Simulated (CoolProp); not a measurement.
The fluid at 482.69 K and 2.49 MPa expands adiabatically to 0.682 MPa with isentropic efficiency 0.85. The same conditions are run with several fluids, on thermodynamics alone (safety and materials aside).

Values from CoolProp's reference Helmholtz-energy equation of state of each fluid (acetone: Lemmon 2006; trans-2-butene: Lemmon 2005; nitrogen: Span 2000; R1336mzz(Z): McLinden 2020; propane: Lemmon 2009).

| fluid | work (kJ/kg) | final temperature (K) | final density (kg/m³) |
|---|---|---|---|
| acetone | 55.4 | 420.2 | 13.0 |
| trans-2-butene | 67.0 | 438.9 | 11.1 |
| nitrogen | 132 | 355.9 | 6.45 |
| R1336mzz(Z) | 21.5 | 446.0 | 33.1 |
| propane | 89.4 | 437.2 | 8.55 |
